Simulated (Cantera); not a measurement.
Cantera with NASA thermochemical tables; ideal gases at 1 bar, condensed phases pure. Values are per mole of reaction as written; species without (g) are pure solids or liquids, kept so even where they would boil at 1 bar.

6 CsCl + 2 NH4Cl = N2(g) + 6 Cs + 8 HCl(g), with ΔH° = 2547.6 kJ and ΔS° = 1400.9 J/K at 300 K.

Q: How far is the shortcut ΔG° ≈ ΔH°(300 K) − T·ΔS°(300 K) from the full temperature-dependent value at 400, 425, 450, 475, 500, 525, 550, 575, 600, 625, 650 K?

A: 
| T (K) | shortcut (kJ) | full (kJ) | difference (kJ) | difference in log10 K | condensed phases |
|---|---|---|---|---|---|
| 400 | 1987.3 | 1983.8 | 3.4 | -0.45 | CsCl(s), NH4Cl(s), Cs(l) |
| 425 | 1952.2 | 1948.2 | 4.0 | -0.49 | CsCl(s), NH4Cl(s), Cs(l) |
| 450 | 1917.2 | 1912.8 | 4.5 | -0.52 | CsCl(s), NH4Cl(s), Cs(l) |
| 475 | 1882.2 | 1877.7 | 4.5 | -0.49 | CsCl(s), NH4Cl(s), Cs(l) |
| 500 | 1847.2 | 1842.9 | 4.3 | -0.45 | CsCl(s), NH4Cl(s), Cs(l) |
| 525 | 1812.1 | 1808.1 | 4.0 | -0.40 | CsCl(s), NH4Cl(s), Cs(l) |
| 550 | 1777.1 | 1773.5 | 3.7 | -0.35 | CsCl(s), NH4Cl(s), Cs(l) |
| 575 | 1742.1 | 1738.9 | 3.2 | -0.29 | CsCl(s), NH4Cl(s), Cs(l) |
| 600 | 1707.1 | 1704.5 | 2.6 | -0.23 | CsCl(s), NH4Cl(s), Cs(l) |
| 625 | 1672.1 | 1670.2 | 1.9 | -0.16 | CsCl(s), NH4Cl(s), Cs(l) |
| 650 | 1637.0 | 1636.0 | 1.0 | -0.08 | CsCl(s), NH4Cl(s), Cs(l) |
The shortcut ignores heat capacities and the phase changes listed.
